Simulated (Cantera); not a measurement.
Input (Python, Cantera) and output of one run.

```python
import numpy as np
import cantera as ct

gas_names = """
    NH3 N Li
""".split()
cond_names = """
    LiCL(s) LiCL(L) NH4CL(a) NH4CL(b)
""".split()


# ... load() reads the species with a 1 bar reference pressure and builds the phases ...
species = {s.name: s for s in load("nasa_gas.yaml", gas_names) + load("nasa_condensed.yaml", cond_names)}
# Each term lists the table entries of one substance; the one whose range holds T is used.
reactions = {
    '4 NH3(g) + 3 LiCl = N(g) + 3 NH4Cl + 3 Li(g)':
        [(-4, ['NH3']), (-3, ['LiCL(s)', 'LiCL(L)']), (1, ['N']), (3, ['NH4CL(a)', 'NH4CL(b)']), (3, ['Li'])],
}


def pick(names, T):
    return next(species[n] for n in names if species[n].thermo.min_temp <= T <= species[n].thermo.max_temp)


results = []
for label, terms in reactions.items():
    print(label)
    print("     T/K   dH/kJ  dS/(J/K)   dG/kJ   log10 K")
    for T in [300, 425, 450, 475, 500, 525, 550, 575, 600, 625, 650, 675]:
        used = [(nu, pick(names, T)) for nu, names in terms]
        dH = sum(nu * s.thermo.h(T) for nu, s in used) / 1e6
        dS = sum(nu * s.thermo.s(T) for nu, s in used) / 1e3
        dG = dH - T * dS / 1e3
        logK = -dG * 1e6 / (ct.gas_constant * T * np.log(10))
        results.append((label, T, dH, dS, dG, logK, [s.name for _, s in used]))
        print(f"{T:8g} {dH:8.1f} {dS:8.1f} {dG:8.1f} {logK:8.2f}")
```

Output:

```
4 NH3(g) + 3 LiCl = N(g) + 3 NH4Cl + 3 Li(g)
     T/K   dH/kJ  dS/(J/K)   dG/kJ   log10 K
     300   1415.5    -94.1   1443.7  -251.37
     425   1424.8    -68.5   1453.9  -178.69
     450   1427.2    -63.1   1455.6  -168.96
     475   1440.2    -34.6   1456.7  -160.18
     500   1440.9    -33.3   1457.5  -152.26
     525   1441.6    -32.0   1458.3  -145.09
     550   1442.4    -30.5   1459.1  -138.57
     575   1443.2    -28.9   1459.9  -132.62
     600   1444.2    -27.3   1460.6  -127.15
     625   1445.3    -25.6   1461.2  -122.12
     650   1446.4    -23.8   1461.9  -117.47
     675   1447.6    -21.9   1462.4  -113.17
```

Source: NASA polynomial tables (part measured, part estimated), evaluated in Cantera. Condensed species are held in their standard states even where they would react or evaporate.
